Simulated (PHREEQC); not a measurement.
PHREEQC input (ion-association model, phreeqc.dat):

```
SOLUTION 1
  temp 25
  units mmol/kgw
  pH 7 charge
  F 1.85
  Na 1.3
END
```

Output (species under 1e-08 mol/kgw left out):

```
Initial solution 1.

-----------------------------Solution composition------------------------------

	Elements           Molality       Moles

	F                 1.850e-03   1.850e-03
	Na                1.300e-03   1.300e-03

----------------------------Description of solution----------------------------

                                       pH  =   3.761      Charge balance
                                       pe  =   4.000
    Specific Conductance (µS/cm,  25°C)  = 202
                        Density (g/cm³)  =   0.99711
                               Volume (L)  =   1.00297
                        Activity of water  =   1.000
                 Ionic strength (mol/kgw)  =   1.479e-03
                       Mass of water (kg)  =   1.000e+00
                 Total alkalinity (eq/kg)  =  -5.500e-04
                       Temperature (°C)  =  25.00
                  Electrical balance (eq)  =   5.340e-16
 Percent error, 100*(Cat-|An|)/(Cat+|An|)  =   0.00
                               Iterations  =   8
                                  Total H  = 1.110130e+02
                                  Total O  = 5.550622e+01

----------------------------Distribution of species----------------------------

                                               Log       Log       Log    mole V
   Species          Molality    Activity  Molality  Activity     Gamma  cm³/mol

   H+              1.804e-04   1.733e-04    -3.744    -3.761    -0.018      0.00
   H2O             5.551e+01   9.999e-01     1.744    -0.000     0.000     18.07
F             1.850e-03
   F-              1.477e-03   1.415e-03    -2.831    -2.849    -0.019     -1.31
   HF              3.675e-04   3.676e-04    -3.435    -3.435     0.000     12.50
   HF2-            2.083e-06   1.996e-06    -5.681    -5.700    -0.019     22.07
   NaF             1.013e-06   1.013e-06    -5.994    -5.994     0.000      7.26
Na            1.300e-03
   Na+             1.299e-03   1.245e-03    -2.886    -2.905    -0.019     -1.47
   NaF             1.013e-06   1.013e-06    -5.994    -5.994     0.000      7.26

------------------------------Saturation indices-------------------------------

  Phase               SI** log IAP   log K(298 K,   1 atm)

  H2(g)           -15.57    -18.67   -3.10  H2
  H2O(g)           -1.50     -0.00    1.50  H2O
  O2(g)           -52.14    -55.03   -2.89  O2

**For a gas, SI = log10(fugacity). Fugacity = pressure * phi / 1 atm.
  For ideal gases, phi = 1.
```

This is a speciation only: nothing precipitates in the calculation. Rows of some solids may be left out of the saturation table. The pe isn't typed and stays at its default of 4, so the indices of metals, sulfur and redox gases mean little.
